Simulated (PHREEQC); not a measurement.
Part of a PHREEQC output (ion-association model, wateq4f.dat) (species under 1e-09 mol/kgw left out):

```
Initial solution 1.

-----------------------------Solution composition------------------------------

	Elements           Molality       Moles

	Br                4.200e-03   4.200e-03
	C(4)              1.200e-01   1.200e-01
	K                 1.200e-01   1.200e-01
	Li                4.200e-03   4.200e-03
	Mn(2)             8.000e-04   8.000e-04
	Rb                1.800e-04   1.800e-04
	S(6)              8.000e-04   8.000e-04

----------------------------Description of solution----------------------------

                                       pH  =   7.952      Charge balance
                                       pe  =   4.000
                        Activity of water  =   0.996
                 Ionic strength (mol/kgw)  =   1.265e-01
                       Mass of water (kg)  =   1.000e+00
                 Total alkalinity (eq/kg)  =   1.202e-01
                       Total CO2 (mol/kg)  =   1.200e-01
                       Temperature (°C)  =  45.00
                  Electrical balance (eq)  =   9.988e-16
 Percent error, 100*(Cat-|An|)/(Cat+|An|)  =   0.00
                               Iterations  =   8
                                  Total H  = 1.111285e+02
                                  Total O  = 5.586754e+01

----------------------------Distribution of species----------------------------

                                               Log       Log       Log    mole V
   Species          Molality    Activity  Molality  Activity     Gamma  cm³/mol

   OH-             4.762e-06   3.504e-06    -5.322    -5.455    -0.133     (0)
   H+              1.378e-08   1.116e-08    -7.861    -7.952    -0.091      0.00
   H2O             5.551e+01   9.958e-01     1.744    -0.002     0.000     18.19
Br            4.200e-03
   Br-             4.200e-03   3.195e-03    -2.377    -2.496    -0.119     (0)
C(4)          1.200e-01
   HCO3-           1.159e-01   8.894e-02    -0.936    -1.051    -0.115     (0)
   CO2             1.886e-03   1.942e-03    -2.724    -2.712     0.013     (0)
   CO3-2           1.463e-03   5.075e-04    -2.835    -3.295    -0.460     (0)
   MnCO3           5.979e-04   6.156e-04    -3.223    -3.211     0.013     (0)
   MnHCO3+         1.590e-04   1.211e-04    -3.799    -3.917    -0.118     (0)
K             1.200e-01
   K+              1.198e-01   8.853e-02    -0.922    -1.053    -0.131     (0)
   KSO4-           2.164e-04   1.660e-04    -3.665    -3.780    -0.115     (0)
Li            4.200e-03
   Li+             4.196e-03   3.256e-03    -2.377    -2.487    -0.110     (0)
   LiSO4-          3.593e-06   2.735e-06    -5.445    -5.563    -0.118     (0)
Mn(2)         8.000e-04
   MnCO3           5.979e-04   6.156e-04    -3.223    -3.211     0.013     (0)
   MnHCO3+         1.590e-04   1.211e-04    -3.799    -3.917    -0.118     (0)
   Mn+2            4.214e-05   1.527e-05    -4.375    -4.816    -0.441     (0)
   MnSO4           7.259e-07   7.473e-07    -6.139    -6.126     0.013     (0)
   MnOH+           2.119e-07   1.613e-07    -6.674    -6.792    -0.118     (0)
Rb            1.800e-04
   Rb+             1.800e-04   1.369e-04    -3.745    -3.863    -0.119     (0)
S(6)          8.000e-04
   SO4-2           5.793e-04   1.925e-04    -3.237    -3.716    -0.479     (0)
   KSO4-           2.164e-04   1.660e-04    -3.665    -3.780    -0.115     (0)
   LiSO4-          3.593e-06   2.735e-06    -5.445    -5.563    -0.118     (0)
   MnSO4           7.259e-07   7.473e-07    -6.139    -6.126     0.013     (0)

------------------------------Saturation indices-------------------------------

  Phase               SI** log IAP   log K(318 K,   1 atm)

  Birnessite       -8.61     34.99   43.60  MnO2
  CO2(g)           -1.04     -2.71   -1.67  CO2
  H2(g)           -23.90    -27.14   -3.23  H2
  H2O(g)           -1.03     -0.00    1.03  H2O
  Hausmannite       0.77     57.16   56.39  Mn3O4
  Manganite        -2.30     23.04   25.34  MnOOH
  MnSO4           -10.49     -8.53    1.96  MnSO4
  Nsutite          -7.58     34.99   42.56  MnO2
  O2(g)           -29.06    -32.06   -3.01  O2
  Pyrochroite      -4.12     11.08   15.20  Mn(OH)2
  Pyrolusite       -3.39     34.99   38.38  MnO2
  Rhodochrosite     3.09     -8.11  -11.20  MnCO3
  Rhodochrosite(d)   2.28     -8.11  -10.39  MnCO3

**For a gas, SI = log10(fugacity). Fugacity = pressure * phi / 1 atm.
  For ideal gases, phi = 1.
```

Task: What share of the S does its main species hold, and what mean charge does dissolved S carry?

Result: SO4-2 holds 72 % of the S; over all its species the charge per S is -1.72.

Precipitation was switched off in this run. Examples of supersaturated solids here: Rhodochrosite. Others may be too. Species that the database lacks are ignored. At this temperature some constants are extrapolated from 25 °C, and those without enthalpy data are left unchanged. Rows of some solids may be left out of the saturation table. The pe isn't typed and stays at its default of 4, so the indices of metals, sulfur and redox gases mean little. Solids whose constants lack an enthalpy keep their 25 °C log K in the table.
